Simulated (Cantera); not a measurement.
A perfectly stirred reactor is fed with 4.59 % C₂H₆, 20.1 % O₂, 75.3 % N₂, at 170000 Pa; it is adiabatic with a 725 K inlet, and is followed from long to short residence time, starting on the burning branch (τ in s: 0.22, 0.09, 0.037, 0.015, 0.0063, 0.0026, 0.0011, 0.00044, 0.00018, 7.4e-05, 3e-05, 1.2e-05).

Detailed kinetics in Cantera: GRI-Mech 3.0 (53 species, 325 reactions).

### Question
Predict: blow-out, bracketed by the residence times tried; x(C₂H₆) at τ = 0.220 s; x(O₂) at τ = 0.220 s; x(CH₂CO) at τ = 0.220 s; x(OH) at τ = 0.220 s; x(HCO) at τ = 0.220 s; x(C₂H₆) at τ = 1.10 ms; x(O₂) at τ = 1.10 ms; x(CH₂CO) at τ = 1.10 ms; x(OH) at τ = 1.10 ms; x(HCO) at τ = 1.10 ms.

### Answer
```json
{
  "blow_out_bracketed_by_the_residence_times_tried": "burning at 30.0 µs, out at 12.0 µs",
  "x(C₂H₆) at τ = 0.220 s": "4.02e-8",
  "x(O₂) at τ = 0.220 s": "0.0379",
  "x(CH₂CO) at τ = 0.220 s": "2.72e-8",
  "x(OH) at τ = 0.220 s": "0.00510",
  "x(HCO) at τ = 0.220 s": "4.85e-9",
  "x(C₂H₆) at τ = 1.10 ms": "5.98e-6",
  "x(O₂) at τ = 1.10 ms": "0.0443",
  "x(CH₂CO) at τ = 1.10 ms": "5.67e-6",
  "x(OH) at τ = 1.10 ms": "0.00856",
  "x(HCO) at τ = 1.10 ms": "8.86e-7"
}
```
